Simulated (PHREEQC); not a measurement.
PHREEQC input (Pitzer model, pitzer.dat):

```
SOLUTION 1
  temp 25
  units mol/kgw
  pH 7 charge
  Cl 3.5
  S(6) 0.21
  Mg 0.21
END
```

Output (species under 1e-12 mol/kgw left out):

```
Initial solution 1.

-----------------------------Solution composition------------------------------

	Elements           Molality       Moles

	Cl                3.500e+00   3.500e+00
	Mg                2.100e-01   2.100e-01
	S(6)              2.100e-01   2.100e-01

----------------------------Description of solution----------------------------

                                       pH  =  -1.182      Charge balance
                                       pe  =   4.000
    Specific Conductance (µS/cm,  25°C)  = 589656
                        Density (g/cm³)  =   1.07132
                               Volume (L)  =   1.07614
                        Activity of water  =   0.824
                 Ionic strength (mol/kgw)  =   4.016e+00
                       Mass of water (kg)  =   1.000e+00
                 Total alkalinity (eq/kg)  =  -3.500e+00
                       Temperature (°C)  =  25.00
                  Electrical balance (eq)  =   1.265e-11
 Percent error, 100*(Cat-|An|)/(Cat+|An|)  =   0.00
                               Iterations  =  24
                         Gamma iterations  =   6
                      Osmotic coefficient  =   1.47835
                         Density of water  =   0.99704
                                  Total H  = 1.145124e+02
                                  Total O  = 5.634622e+01

----------------------------Distribution of species----------------------------

                                                    MacInnes  MacInnes
                                MacInnes       Log       Log       Log    mole V
   Species          Molality    Activity  Molality  Activity     Gamma  cm³/mol

   H+              3.338e+00   1.520e+01     0.523     1.182     0.658      0.00
   H2O             5.551e+01   8.242e-01     1.744    -0.084     0.000     18.07
Cl            3.500e+00
   Cl-             3.500e+00   2.023e+00     0.544     0.306    -0.238     19.76
Mg            2.100e-01
   Mg+2            2.100e-01   1.175e+00    -0.678     0.070     0.748    -18.65
S(6)          2.100e-01
   HSO4-           1.622e-01   1.592e-01    -0.790    -0.798    -0.008     41.79
   SO4-2           4.779e-02   1.100e-04    -1.321    -3.959    -2.638     24.17

------------------------------Saturation indices-------------------------------

  Phase               SI** log IAP   log K(298 K,   1 atm)

  Bischofite       -4.41      0.18    4.59  MgCl2:6H2O
  Brucite         -19.57    -30.45  -10.88  Mg(OH)2
  Epsomite         -2.63     -4.48   -1.85  MgSO4:7H2O
  H2O(g)           -1.59     -0.08    1.50  H2O
  Hexahydrite      -2.82     -4.39   -1.57  MgSO4:6H2O
  Kieserite        -3.71     -3.97   -0.27  MgSO4:H2O
  Leonhardite      -3.34     -4.22   -0.89  MgSO4:4H2O
  MgCl2_2H2O      -14.04      0.51   14.56  MgCl2:2H2O
  MgCl2_4H2O       -6.63      0.35    6.98  MgCl2:4H2O
  Pentahydrite     -3.02     -4.31   -1.28  MgSO4:5H2O

**For a gas, SI = log10(fugacity). Fugacity = pressure * phi / 1 atm.
  For ideal gases, phi = 1.
```

This is a speciation only: nothing precipitates in the calculation. Complexes and solids missing from the database can't appear. In brines, pH and single-ion activities rest on the MacInnes convention. Rows of some solids may be left out of the saturation table. The pe isn't typed and stays at its default of 4, so the indices of metals, sulfur and redox gases mean little.
